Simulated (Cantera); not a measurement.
# Reactions in the system Cr-H-N

Source: NASA polynomial tables (part measured, part estimated), evaluated in Cantera. Values are per mole of reaction as written; species without (g) are pure solids or liquids, kept so even where they would boil at 1 bar.

N(g) + Cr = CrN

```json
[
 {"T (K)": "300", "ΔH° (kJ)": "-590.0", "ΔS° (J/K)": "-139.7", "ΔG° (kJ)": "-548.1", "log10 K": "95.42"},
 {"T (K)": "350", "ΔH° (kJ)": "-589.7", "ΔS° (J/K)": "-138.8", "ΔG° (kJ)": "-541.1", "log10 K": "80.75"},
 {"T (K)": "500", "ΔH° (kJ)": "-589.2", "ΔS° (J/K)": "-137.7", "ΔG° (kJ)": "-520.4", "log10 K": "54.36"},
 {"T (K)": "650", "ΔH° (kJ)": "-589.0", "ΔS° (J/K)": "-137.2", "ΔG° (kJ)": "-499.8", "log10 K": "40.16"},
 {"T (K)": "800", "ΔH° (kJ)": "-588.7", "ΔS° (J/K)": "-136.9", "ΔG° (kJ)": "-479.2", "log10 K": "31.29"},
 {"T (K)": "950", "ΔH° (kJ)": "-588.6", "ΔS° (J/K)": "-136.7", "ΔG° (kJ)": "-458.7", "log10 K": "25.22"},
 {"T (K)": "1100", "ΔH° (kJ)": "-588.5", "ΔS° (J/K)": "-136.7", "ΔG° (kJ)": "-438.2", "log10 K": "20.81"},
 {"T (K)": "1250", "ΔH° (kJ)": "-588.7", "ΔS° (J/K)": "-136.9", "ΔG° (kJ)": "-417.7", "log10 K": "17.45"},
 {"T (K)": "1400", "ΔH° (kJ)": "-589.2", "ΔS° (J/K)": "-137.2", "ΔG° (kJ)": "-397.1", "log10 K": "14.82"},
 {"T (K)": "1550", "ΔH° (kJ)": "-590.0", "ΔS° (J/K)": "-137.8", "ΔG° (kJ)": "-376.5", "log10 K": "12.69"},
 {"T (K)": "1700", "ΔH° (kJ)": "-591.1", "ΔS° (J/K)": "-138.4", "ΔG° (kJ)": "-355.8", "log10 K": "10.93"},
 {"T (K)": "1850", "ΔH° (kJ)": "-592.6", "ΔS° (J/K)": "-139.3", "ΔG° (kJ)": "-335.0", "log10 K": "9.46"}
]
```

N(g) + Cr2N = 2 CrN

```json
[
 {"T (K)": "300", "ΔH° (kJ)": "-581.7", "ΔS° (J/K)": "-143.7", "ΔG° (kJ)": "-538.6", "log10 K": "93.78"},
 {"T (K)": "350", "ΔH° (kJ)": "-581.1", "ΔS° (J/K)": "-141.9", "ΔG° (kJ)": "-531.5", "log10 K": "79.31"},
 {"T (K)": "500", "ΔH° (kJ)": "-580.5", "ΔS° (J/K)": "-140.3", "ΔG° (kJ)": "-510.3", "log10 K": "53.31"},
 {"T (K)": "650", "ΔH° (kJ)": "-580.5", "ΔS° (J/K)": "-140.3", "ΔG° (kJ)": "-489.3", "log10 K": "39.32"},
 {"T (K)": "800", "ΔH° (kJ)": "-580.7", "ΔS° (J/K)": "-140.6", "ΔG° (kJ)": "-468.2", "log10 K": "30.57"},
 {"T (K)": "950", "ΔH° (kJ)": "-581.2", "ΔS° (J/K)": "-141.1", "ΔG° (kJ)": "-447.1", "log10 K": "24.58"},
 {"T (K)": "1100", "ΔH° (kJ)": "-582.0", "ΔS° (J/K)": "-142.0", "ΔG° (kJ)": "-425.9", "log10 K": "20.22"},
 {"T (K)": "1250", "ΔH° (kJ)": "-583.2", "ΔS° (J/K)": "-142.9", "ΔG° (kJ)": "-404.5", "log10 K": "16.90"},
 {"T (K)": "1400", "ΔH° (kJ)": "-584.7", "ΔS° (J/K)": "-144.1", "ΔG° (kJ)": "-383.0", "log10 K": "14.29"},
 {"T (K)": "1550", "ΔH° (kJ)": "-586.5", "ΔS° (J/K)": "-145.3", "ΔG° (kJ)": "-361.3", "log10 K": "12.17"},
 {"T (K)": "1700", "ΔH° (kJ)": "-588.6", "ΔS° (J/K)": "-146.6", "ΔG° (kJ)": "-339.4", "log10 K": "10.43"},
 {"T (K)": "1850", "ΔH° (kJ)": "-591.0", "ΔS° (J/K)": "-147.9", "ΔG° (kJ)": "-317.3", "log10 K": "8.96"}
]
```

2 Cr + 2 NH3(g) = 2 CrN + 3 H2(g)

```
T (K)  ΔH° (kJ)  ΔS° (J/K)  ΔG° (kJ)  log10 K
-----  --------  ---------  --------  -------
300      -142.6       34.1    -152.8    26.61
350      -139.2       44.5    -154.8    23.10
500      -130.7       64.8    -163.1    17.04
650      -124.2       76.4    -173.8    13.97
800      -118.9       83.7    -185.9    12.13
950      -114.8       88.4    -198.8    10.93
1100     -111.9       91.2    -212.3    10.08
1250     -110.2       92.7    -226.1     9.45
1400     -109.5       93.2    -240.1     8.96
1550     -110.0       92.9    -254.0     8.56
1700     -111.5       92.0    -267.9     8.23
1850     -114.0       90.6    -281.6     7.95
```
